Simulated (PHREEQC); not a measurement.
Part of a PHREEQC output (ion-association model, wateq4f.dat) (species under 1e-09 mol/kgw left out):

```
Initial solution 1.

-----------------------------Solution composition------------------------------

	Elements           Molality       Moles

	Cl                5.100e-03   5.100e-03
	Mn(2)             5.000e-03   5.000e-03
	S(6)              5.043e-03   5.043e-03
	Zn                4.300e-05   4.300e-05

----------------------------Description of solution----------------------------

                                       pH  =   2.509      Charge balance
                                       pe  =   4.000
                        Activity of water  =   1.000
                 Ionic strength (mol/kgw)  =   1.733e-02
                       Mass of water (kg)  =   1.000e+00
                 Total alkalinity (eq/kg)  =  -5.100e-03
                       Temperature (°C)  =  75.00
                  Electrical balance (eq)  =   2.859e-15
 Percent error, 100*(Cat-|An|)/(Cat+|An|)  =   0.00
                               Iterations  =   8
                                  Total H  = 1.110175e+02
                                  Total O  = 5.552639e+01

----------------------------Distribution of species----------------------------

                                               Log       Log       Log    mole V
   Species          Molality    Activity  Molality  Activity     Gamma  cm³/mol

   H+              3.497e-03   3.095e-03    -2.456    -2.509    -0.053      0.00
   H2O             5.551e+01   9.997e-01     1.744    -0.000     0.000     18.48
Cl            5.100e-03
   Cl-             5.053e-03   4.360e-03    -2.296    -2.361    -0.064     (0)
   MnCl+           4.524e-05   3.933e-05    -4.344    -4.405    -0.061     (0)
   ZnCl+           1.726e-06   1.492e-06    -5.763    -5.826    -0.063     (0)
   MnCl2           7.455e-08   7.485e-08    -7.128    -7.126     0.002     (0)
   ZnCl2           8.060e-09   8.092e-09    -8.094    -8.092     0.002     (0)
Mn(2)         5.000e-03
   Mn+2            3.801e-03   2.214e-03    -2.420    -2.655    -0.235     (0)
   MnSO4           1.153e-03   1.158e-03    -2.938    -2.936     0.002     (0)
   MnCl+           4.524e-05   3.933e-05    -4.344    -4.405    -0.061     (0)
   MnCl2           7.455e-08   7.485e-08    -7.128    -7.126     0.002     (0)
S(6)          5.043e-03
   SO4-2           2.278e-03   1.299e-03    -2.642    -2.886    -0.244     (0)
   HSO4-           1.603e-03   1.390e-03    -2.795    -2.857    -0.062     (0)
   MnSO4           1.153e-03   1.158e-03    -2.938    -2.936     0.002     (0)
   ZnSO4           8.118e-06   8.150e-06    -5.091    -5.089     0.002     (0)
   Zn(SO4)2-2      1.103e-07   6.190e-08    -6.957    -7.208    -0.251     (0)
Zn            4.300e-05
   Zn+2            3.304e-05   1.924e-05    -4.481    -4.716    -0.235     (0)
   ZnSO4           8.118e-06   8.150e-06    -5.091    -5.089     0.002     (0)
   ZnCl+           1.726e-06   1.492e-06    -5.763    -5.826    -0.063     (0)
   Zn(SO4)2-2      1.103e-07   6.190e-08    -6.957    -7.208    -0.251     (0)
   ZnCl2           8.060e-09   8.092e-09    -8.094    -8.092     0.002     (0)

------------------------------Saturation indices-------------------------------

  Phase               SI** log IAP   log K(348 K,   1 atm)

  Bianchite        -5.82     -7.60   -1.78  ZnSO4:6H2O
  Birnessite      -28.22     15.38   43.60  MnO2
  Goslarite        -5.99     -7.60   -1.61  ZnSO4:7H2O
  H2(g)           -13.02    -16.35   -3.34  H2
  H2O(g)           -0.40     -0.00    0.40  H2O
  Hausmannite     -30.33     20.11   50.44  Mn3O4
  Manganite       -16.47      8.87   25.34  MnOOH
  MnCl2:4H2O      -11.92     -7.38    4.54  MnCl2:4H2O
  MnSO4            -6.58     -5.54    1.04  MnSO4
  Nsutite         -27.18     15.38   42.56  MnO2
  O2(g)           -42.76    -45.85   -3.10  O2
  Pyrochroite     -12.84      2.36   15.20  Mn(OH)2
  Pyrolusite      -19.14     15.38   34.53  MnO2
  Zincite(c)       -8.54      0.30    8.84  ZnO
  Zincosite        -8.59     -7.60    0.99  ZnSO4
  Zn(OH)2-a       -12.15      0.30   12.45  Zn(OH)2
  Zn(OH)2-b       -11.45      0.30   11.75  Zn(OH)2
  Zn(OH)2-c       -11.90      0.30   12.20  Zn(OH)2
  Zn(OH)2-e       -11.20      0.30   11.50  Zn(OH)2
  Zn(OH)2-g       -11.41      0.30   11.71  Zn(OH)2
  Zn2(OH)2SO4     -14.80     -7.30    7.50  Zn2(OH)2SO4
  Zn2(OH)3Cl      -19.46     -4.26   15.20  Zn2(OH)3Cl
  Zn3O(SO4)2      -27.39    -14.90   12.49  ZnO:2ZnSO4
  Zn4(OH)6SO4     -35.09     -6.69   28.40  Zn4(OH)6SO4
  Zn5(OH)8Cl2     -46.73     -8.23   38.50  Zn5(OH)8Cl2
  ZnCl2           -14.63     -9.44    5.19  ZnCl2
  ZnMetal         -34.60    -12.72   21.89  Zn
  ZnO(a)          -11.01      0.30   11.31  ZnO
  ZnSO4:H2O        -5.91     -7.60   -1.69  ZnSO4:H2O

**For a gas, SI = log10(fugacity). Fugacity = pressure * phi / 1 atm.
  For ideal gases, phi = 1.
```

**Question.** What share of the Mn does its main species hold, and what mean charge does dissolved Mn carry?

**Answer.** Mn+2 holds 76 % of the Mn; over all its species the charge per Mn is 1.53.

Precipitation was switched off in this run. Constants without temperature data keep their 25 °C values here. Rows of some solids may be left out of the saturation table. The pe isn't typed and stays at its default of 4, so the indices of metals, sulfur and redox gases mean little. Solids whose constants lack an enthalpy keep their 25 °C log K in the table.
